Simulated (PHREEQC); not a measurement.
Part of a PHREEQC output (ion-association model, wateq4f.dat) (species under 1e-09 mol/kgw left out):

```
Initial solution 1.

-----------------------------Solution composition------------------------------

	Elements           Molality       Moles

	As(5)             2.100e-03   2.100e-03
	P                 7.600e-03   7.600e-03
	S(6)              1.400e-04   1.400e-04

----------------------------Description of solution----------------------------

                                       pH  =   2.275      Charge balance
                                       pe  =   4.000
                        Activity of water  =   1.000
                 Ionic strength (mol/kgw)  =   5.815e-03
                       Mass of water (kg)  =   1.000e+00
                 Total alkalinity (eq/kg)  =  -9.980e-03
                       Temperature (°C)  =  25.00
                  Electrical balance (eq)  =  -8.438e-15
 Percent error, 100*(Cat-|An|)/(Cat+|An|)  =  -0.00
                               Iterations  =   9
                                  Total H  = 1.110418e+02
                                  Total O  = 5.554558e+01

----------------------------Distribution of species----------------------------

                                               Log       Log       Log    mole V
   Species          Molality    Activity  Molality  Activity     Gamma  cm³/mol

   H+              5.716e-03   5.313e-03    -2.243    -2.275    -0.032      0.00
   H2O             5.551e+01   9.997e-01     1.744    -0.000     0.000     18.07
As(5)         2.100e-03
   H2AsO4-         1.063e-03   9.798e-04    -2.974    -3.009    -0.035     (0)
   H3AsO4          1.037e-03   1.039e-03    -2.984    -2.984     0.001     (0)
   HAsO4-2         1.765e-08   1.276e-08    -7.753    -7.894    -0.141     (0)
P             7.600e-03
   H2PO4-          4.414e-03   4.079e-03    -2.355    -2.389    -0.034     (0)
   H3PO4           3.186e-03   3.191e-03    -2.497    -2.496     0.001     (0)
   HPO4-2          6.553e-08   4.766e-08    -7.184    -7.322    -0.138     (0)
S(6)          1.400e-04
   SO4-2           9.950e-05   7.233e-05    -4.002    -4.141    -0.138     (0)
   HSO4-           4.050e-05   3.737e-05    -4.393    -4.428    -0.035     (0)

------------------------------Saturation indices-------------------------------

  Phase               SI** log IAP   log K(298 K,   1 atm)

  As2O5(cr)       -14.19     -5.97    8.23  As2O5
  H2(g)           -12.55    -15.70   -3.15  H2
  H2O(g)           -1.51     -0.00    1.51  H2O
  O2(g)           -58.09    -60.98   -2.89  O2

**For a gas, SI = log10(fugacity). Fugacity = pressure * phi / 1 atm.
  For ideal gases, phi = 1.
```

### Question
What share of the P does its main species hold, and what mean charge does dissolved P carry?

### Answer
H2PO4- holds 58 % of the P; over all its species the charge per P is -0.58.

This is a speciation only: nothing precipitates in the calculation. H3PO4, which wateq4f.dat lacks, is added to it with the constant of phreeqc.dat. Rows of some solids may be left out of the saturation table. The pe isn't typed and stays at its default of 4, so the indices of metals, sulfur and redox gases mean little.
